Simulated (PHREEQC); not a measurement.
Predominance of Cu at 25 °C: total Cu 0.0002 mol/kgw, in an inert sodium salt; pH is set by adding NaOH or an inert acid, and the ionic strength runs from 0.10 to 0.24 mol/kgw over the map. No CO2 enters from the air. The second axis is pe, inside the stability field of water, with full redox equilibrium. Only these solids could form: Tenorite, CuMetal, Cuprite.  Each point names the form that holds most of the Cu.

The numbers come from PHREEQC with the ion-association model, wateq4f.dat.

### Question
At pe = 2, how does the predominant form change with pH (grid from 1 to 13, step 1)?

### Answer
CuMetal (solid) at pH 1 to 5; Cuprite (solid) at pH 6 to 9; Tenorite (solid) at pH 10 to 13.

Phases and species missing from the database can't appear, and slow reactions may keep a real system off this map.
